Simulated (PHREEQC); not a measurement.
# Hard or scaling water (model solution)

Make-up at 11 °C: 4 mmol/kgw SrCl2, 0.091 mmol/kgw Na2SO4 and 0.19 mmol/kgw KCl. Closed to the air; pH follows from the charge balance.

The numbers come from PHREEQC with the ion-association model, wateq4f.dat.

Each row changes one thing in this solution. Precipitation was switched off in this run.

```csv
case,SO4-2 (mol/kgw),SrSO4 (mol/kgw),NaSO4- (mol/kgw),HSO4- (mol/kgw),SI of Celestite (SrSO4),SI of Halite (NaCl)
as made,7.13e-5,1.96e-5,3.83e-8,2.18e-10,-0.29,-7.47
Na2SO4 from 9.1e-05 to 0.000137 mol/kgw,0.000107,2.95e-5,8.67e-8,3.29e-10,-0.12,-7.29
KCl left out,7.12e-5,1.97e-5,3.84e-8,2.19e-10,-0.29,-7.48
KCl from 0.00019 to 0.000171 mol/kgw,7.13e-5,1.97e-5,3.83e-8,2.18e-10,-0.29,-7.47
KCl from 0.00019 to 0.00095 mol/kgw,7.15e-5,1.93e-5,3.79e-8,2.17e-10,-0.30,-7.44
```

Constants without temperature data keep their 25 °C values here.
